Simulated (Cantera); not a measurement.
Standard-state values (1 bar) from the NASA 1993 polynomials, evaluated with Cantera. Values are per mole of reaction as written; species without (g) are pure solids or liquids, kept so even where they would boil at 1 bar.

MgO + NO2(g) + H2(g) → NO(g) + Mg(OH)2

```
T (K)    ΔH° (kJ)   ΔS° (J/K)    ΔG° (kJ)     log10 K
-----  ----------  ----------  ----------  ----------
350    (withheld)  (withheld)  (withheld)  (withheld)
425        -265.4      -121.2      -213.9       26.29
500        -264.6      -119.4      -204.9       21.40
575        -263.7      -117.7      -196.0       17.80
650        -262.7      -116.2      -187.2       15.04
725    (withheld)  (withheld)  (withheld)  (withheld)
800        -260.7      -113.4      -170.0       11.10
875    (withheld)  (withheld)  (withheld)  (withheld)
950    (withheld)  (withheld)  (withheld)  (withheld)
```

**Question.** What belongs in the gaps?

**Answer.** 
- 350, ΔH° (kJ): -266.1
- 350, ΔS° (J/K): -122.9
- 350, ΔG° (kJ): -223.1
- 350, log10 K: 33.29
- 725, ΔH° (kJ): -261.7
- 725, ΔS° (J/K): -114.8
- 725, ΔG° (kJ): -178.5
- 725, log10 K: 12.86
- 875, ΔH° (kJ): -259.7
- 875, ΔS° (J/K): -112.2
- 875, ΔG° (kJ): -161.5
- 875, log10 K: 9.64
- 950, ΔH° (kJ): -258.7
- 950, ΔS° (J/K): -111.1
- 950, ΔG° (kJ): -153.2
- 950, log10 K: 8.42
